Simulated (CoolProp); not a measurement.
A simple Rankine cycle with R1234ze(E): condensing at 297.15 K, boiler at 2.33 MPa, turbine inlet 365.1 K, turbine efficiency 0.6, pump efficiency 0.8, no recuperator. Each further row changes one setting.

Computed with CoolProp (reference Helmholtz-energy equation of state, Thol 2016).

| case | thermal efficiency (%) | net work (kJ/kg) | heat in (kJ/kg) | turbine exit temperature (K) | volume ratio over the turbine |
|---|---|---|---|---|---|
| as stated | 7.8 | 15.9 | 202 | 316.4 | 5.88 |
| turbine inlet 385.1 K | 8.0 | 18.5 | 230 | 342.2 | 5.40 |
| condensing temperature 289.15 K | 8.8 | 18.7 | 213 | 311.3 | 7.59 |
| boiler pressure 1.63 MPa | 6.6 | 14.3 | 218 | 333.7 | 3.63 |
| turbine efficiency 0.5 | 6.4 | 12.9 | 202 | 319.4 | 5.96 |
